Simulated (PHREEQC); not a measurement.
Part of a PHREEQC output (ion-association model, phreeqc.dat) (species under 1e-09 mol/kgw left out):

```
Initial solution 1.

-----------------------------Solution composition------------------------------

	Elements           Molality       Moles

	Cl                2.840e-02   2.840e-02
	Mg                1.200e-03   1.200e-03
	S(6)              3.900e-05   3.900e-05
	Zn                3.900e-05   3.900e-05

----------------------------Description of solution----------------------------

                                       pH  =   1.643      Charge balance
                                       pe  =   4.000
    Specific Conductance (µS/cm,  15°C)  = 7963
                        Density (g/cm³)  =   0.99969
                               Volume (L)  =   1.00138
                        Activity of water  =   0.999
                 Ionic strength (mol/kgw)  =   2.971e-02
                       Mass of water (kg)  =   1.000e+00
                 Total alkalinity (eq/kg)  =  -2.600e-02
                       Temperature (°C)  =  15.00
                  Electrical balance (eq)  =   1.642e-17
 Percent error, 100*(Cat-|An|)/(Cat+|An|)  =   0.00
                               Iterations  =   9
                                  Total H  = 1.110384e+02
                                  Total O  = 5.550637e+01

----------------------------Distribution of species----------------------------

                                               Log       Log       Log    mole V
   Species          Molality    Activity  Molality  Activity     Gamma  cm³/mol

   H+              2.598e-02   2.276e-02    -1.585    -1.643    -0.057      0.00
   H2O             5.551e+01   9.991e-01     1.744    -0.000     0.000     18.03
Cl            2.840e-02
   Cl-             2.840e-02   2.410e-02    -1.547    -1.618    -0.071     17.80
   ZnCl+           9.858e-07   8.380e-07    -6.006    -6.077    -0.071    -25.35
   ZnCl2           2.015e-08   2.029e-08    -7.696    -7.693     0.003    124.79
Mg            1.200e-03
   Mg+2            1.199e-03   6.617e-04    -2.921    -3.179    -0.258    -21.08
   MgSO4           1.124e-06   1.131e-06    -5.949    -5.946     0.003      5.40
S(6)          3.900e-05
   HSO4-           2.006e-05   1.710e-05    -4.698    -4.767    -0.069     39.57
   SO4-2           1.777e-05   9.522e-06    -4.750    -5.021    -0.271     13.37
   MgSO4           1.124e-06   1.131e-06    -5.949    -5.946     0.003      5.40
   ZnSO4           4.174e-08   4.202e-08    -7.379    -7.376     0.003     23.58
Zn            3.900e-05
   Zn+2            3.795e-05   2.039e-05    -4.421    -4.691    -0.270    -24.27
   ZnCl+           9.858e-07   8.380e-07    -6.006    -6.077    -0.071    -25.35
   ZnSO4           4.174e-08   4.202e-08    -7.379    -7.376     0.003     23.58
   ZnCl2           2.015e-08   2.029e-08    -7.696    -7.693     0.003    124.79

------------------------------Saturation indices-------------------------------

  Phase               SI** log IAP   log K(288 K,   1 atm)

  H2(g)           -11.32    -14.39   -3.07  H2
  H2O(g)           -1.77     -0.00    1.77  H2O
  O2(g)           -64.13    -66.94   -2.81  O2
  Zn(OH)2(e)      -12.91     -1.41   11.50  Zn(OH)2

**For a gas, SI = log10(fugacity). Fugacity = pressure * phi / 1 atm.
  For ideal gases, phi = 1.
```

Task: What share of the Zn does its main species hold, and what mean charge does dissolved Zn carry?

Result: Zn+2 holds 97 % of the Zn; over all its species the charge per Zn is 1.97.

Precipitation was switched off in this run. Rows of some solids may be left out of the saturation table. The pe isn't typed and stays at its default of 4, so the indices of metals, sulfur and redox gases mean little. Solids whose constants lack an enthalpy keep their 25 °C log K in the table.
